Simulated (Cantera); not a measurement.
Source: NASA polynomial tables (part measured, part estimated), evaluated in Cantera. Values are per mole of reaction as written; species without (g) are pure solids or liquids, kept so even where they would boil at 1 bar. TiN, TiC: taken at fixed stoichiometry.

Task: Between 300 and 2925 K, where is each reaction favourable under standard conditions?
- H(g) + NH3(g) + TiC ⇌ CH4(g) + TiN

Result: 
- H(g) + NH3(g) + TiC ⇌ CH4(g) + TiN: ΔG° is -366 kJ at 300 K and -33 kJ at 2925 K; it stays negative (K > 1). ΔH° is -393 kJ and ΔS° -123 J/K at 2925 K.
